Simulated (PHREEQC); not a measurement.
Consider water at 25 °C with 0.11 mol/kgw Pb(NO3)2, 0.0019 mol/kgw NiCl2 and 0.00012 mol/kgw NaH2PO4. Closed to the air; pH follows from the charge balance.

The numbers come from PHREEQC with the ion-association model, wateq4f.dat.

Each row changes one thing in this solution. Precipitation was switched off in this run.

| case | pH | ionic strength (mol/kgw) | NO3- (mol/kgw) | Pb+2 (mol/kgw) | PbNO3+ (mol/kgw) | Cl- (mol/kgw) | SI of Pb(OH)2 (Pb(OH)2) | SI of Cotunnite (PbCl2) |
|---|---|---|---|---|---|---|---|---|
| as made | 4.32 | 0.243 | 0.175 | 0.0634 | 0.0449 | 0.00222 | -1.23 | -2.58 |
| Pb(NO3)2 from 0.11 to 0.165 mol/kgw | 4.21 | 0.339 | ___ | 0.0840 | 0.0790 | 0.00202 | -1.35 | -2.58 |
| NaH2PO4 replaced by Na2SO4 at the same molality | 4.32 | 0.243 | 0.175 | 0.0633 | 0.0449 | 0.00222 | -1.23 | -2.58 |
| diluted 10-fold with water | 4.93 | 0.0305 | ___ | 0.00945 | 0.00147 | 0.000318 | -0.60 | -4.68 |
| temperature from 25 to 20 °C | 4.33 | 0.242 | 0.175 | 0.0632 | 0.0452 | 0.00232 | -1.40 | -2.46 |

Question: Complete the blanks.

Answer: 
- Pb(NO3)2 from 0.11 to 0.165 mol/kgw, NO3- (mol/kgw): 0.251
- diluted 10-fold with water, NO3- (mol/kgw): 0.0205

Some of these states are supersaturated (in Clpyromorphite, Hxypyromorphite, Anglesite, for instance). H3PO4, which wateq4f.dat lacks, is added to it with the constant of phreeqc.dat. The database has no phosphate complexes of Pb, Ni.
